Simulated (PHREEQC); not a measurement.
Predominance of Mn at 25 °C: total Mn 0.0002 mol/kgw, Cl 0.00044, in an inert sodium salt; pH is set by adding NaOH or an inert acid, and the ionic strength runs from 0.0035 to 0.53 mol/kgw over the map. No CO2 enters from the air. The second axis is log10 of total C(4) in mol/kgw; Mn is present as Mn(2), closed to oxygen. Only these solids could form: Rhodochrosite, Pyrochroite.  Each point names the form that holds most of the Mn.

All values are PHREEQC results (ion-association model, wateq4f.dat), not measurements.

```
log total C(4) | pH from 4 to 13 in steps of 0.56
    -1 | A A A B B B B B B B B B B B B C C
 -1.42 | A A A A B B B B B B B B B B B C C
 -1.83 | A A A A B B B B B B B B B B B C C
 -2.25 | A A A A B B B B B B B B B B C C C
 -2.67 | A A A A A B B B B B B B B B C C C
 -3.08 | A A A A A B B B B B B B B B C C C
  -3.5 | A A A A A A B B B B B B B C C C C
 -3.92 | A A A A A A A A B B B B C C C C C
 -4.33 | A A A A A A A A A A A C C C C C C
 -4.75 | A A A A A A A A A A A C C C C C C
 -5.17 | A A A A A A A A A A A C C C C C C
 -5.58 | A A A A A A A A A A A C C C C C C
    -6 | A A A A A A A A A A A C C C C C C
```

Key: A = Mn+2, B = Rhodochrosite (solid), C = Pyrochroite (solid).

Phases and species missing from the database can't appear, and slow reactions may keep a real system off this map.
